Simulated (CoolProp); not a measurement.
The fluid at 407.62 K and 1.42 MPa is throttled through a valve to 0.58 MPa with no heat exchange. The same conditions are run with several fluids, on thermodynamics alone (safety and materials aside).

The numbers come from the reference Helmholtz-energy equation of state of each fluid (acetone: Lemmon 2006; n-perfluorohexane: Gao 2022; tetradecamethylhexasiloxane (MD4M): Thol 2019; dimethyl carbonate: Zhou 2011; isohexane: Lemmon 2006) in CoolProp.

```json
[
 {"fluid": "acetone", "temperature change (K)": "-16.3", "final phase": "two-phase, vapour fraction 0.097", "final density (kg/m³)": "107"},
 {"fluid": "n-perfluorohexane", "temperature change (K)": "…", "final phase": "…", "final density (kg/m³)": "248"},
 {"fluid": "tetradecamethylhexasiloxane (MD4M)", "temperature change (K)": "…", "final phase": "liquid", "final density (kg/m³)": "781"},
 {"fluid": "dimethyl carbonate", "temperature change (K)": "…", "final phase": "liquid", "final density (kg/m³)": "…"},
 {"fluid": "isohexane", "temperature change (K)": "…", "final phase": "…", "final density (kg/m³)": "…"}
]
```

Complete the blanks.


- n-perfluorohexane, temperature change (K): -13.9
- n-perfluorohexane, final phase: two-phase, vapour fraction 0.270
- tetradecamethylhexasiloxane (MD4M), temperature change (K): +0.3
- dimethyl carbonate, temperature change (K): +0.1
- dimethyl carbonate, final density (kg/m³): 908
- isohexane, temperature change (K): -6.7
- isohexane, final phase: two-phase, vapour fraction 0.072
- isohexane, final density (kg/m³): 174
